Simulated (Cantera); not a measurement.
An isothermal, constant-pressure homogeneous reactor starts with C₂H₆ : O₂ : N₂ = 0.0062 : 0.01 : 1 (molar parts), equivalence ratio 2.2, at 1200 K and 9.70 bar.

Cantera simulation using GRI-Mech 3.0 (53 species, 325 reactions); the numbers are that mechanism's predictions, not measurements.

Predict: x(C₂H₆) at 5.00 s; x(O₂) at 5.00 s; x(H₂O) at 5.00 s; x(C₂H₄) at 5.00 s; x(H₂) at 5.00 s.


```
Item                                                Result
-----------------  ---------------------------------------
x(C₂H₆) at 5.00 s   1.99e-6 (gas-phase equilibrium <1e-12)
x(O₂) at 5.00 s     2.39e-8 (gas-phase equilibrium <1e-12)
x(H₂O) at 5.00 s   0.00912 (gas-phase equilibrium 0.00484)
x(C₂H₄) at 5.00 s  0.000308 (gas-phase equilibrium <1e-12)
x(H₂) at 5.00 s     0.00555 (gas-phase equilibrium 0.0132)
```
